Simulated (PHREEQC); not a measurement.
PHREEQC input (ion-association model, phreeqc.dat):

```
SOLUTION 1
  temp 20
  units mol/kgw
  pH 7 charge
  F 0.304
  Na 0.23
END
```

Output (species under 1e-12 mol/kgw left out):

```
Initial solution 1.

-----------------------------Solution composition------------------------------

	Elements           Molality       Moles

	F                 3.040e-01   3.040e-01
	Na                2.300e-01   2.300e-01

----------------------------Description of solution----------------------------

                                       pH  =   3.597      Charge balance
                                       pe  =   4.000
    Specific Conductance (µS/cm,  20°C)  = 14861
                        Density (g/cm³)  =   1.00847
                               Volume (L)  =   1.00264
                        Activity of water  =   0.992
                 Ionic strength (mol/kgw)  =   2.185e-01
                       Mass of water (kg)  =   1.000e+00
                 Total alkalinity (eq/kg)  =  -7.400e-02
                       Temperature (°C)  =  20.00
                  Electrical balance (eq)  =  -5.908e-15
 Percent error, 100*(Cat-|An|)/(Cat+|An|)  =  -0.00
                               Iterations  =   8
                                  Total H  = 1.110864e+02
                                  Total O  = 5.550622e+01

----------------------------Distribution of species----------------------------

                                               Log       Log       Log    mole V
   Species          Molality    Activity  Molality  Activity     Gamma  cm³/mol

   H+              3.182e-04   2.531e-04    -3.497    -3.597    -0.099      0.00
   OH-             3.823e-11   2.682e-11   -10.418   -10.571    -0.154     -3.70
   H2O             5.551e+01   9.916e-01     1.744    -0.004     0.000     18.05
F             3.040e-01
   F-              1.885e-01   1.323e-01    -0.725    -0.879    -0.154     -0.99
   HF              4.367e-02   4.593e-02    -1.360    -1.338     0.022     12.26
   HF2-            3.001e-02   2.235e-02    -1.523    -1.651    -0.128     22.20
   NaF             1.177e-02   1.238e-02    -1.929    -1.907     0.022      7.06
Na            2.300e-01
   Na+             2.182e-01   1.627e-01    -0.661    -0.789    -0.128     -1.17
   NaF             1.177e-02   1.238e-02    -1.929    -1.907     0.022      7.06

------------------------------Saturation indices-------------------------------

  Phase               SI** log IAP   log K(293 K,   1 atm)

  H2(g)           -15.23    -18.32   -3.09  H2
  H2O(g)           -1.64     -0.00    1.63  H2O
  O2(g)           -54.53    -57.39   -2.85  O2

**For a gas, SI = log10(fugacity). Fugacity = pressure * phi / 1 atm.
  For ideal gases, phi = 1.
```

Precipitation was switched off in this run. Rows of some solids may be left out of the saturation table. The pe isn't typed and stays at its default of 4, so the indices of metals, sulfur and redox gases mean little. The printed conductance leaves out ions that have no diffusion coefficient in the database.
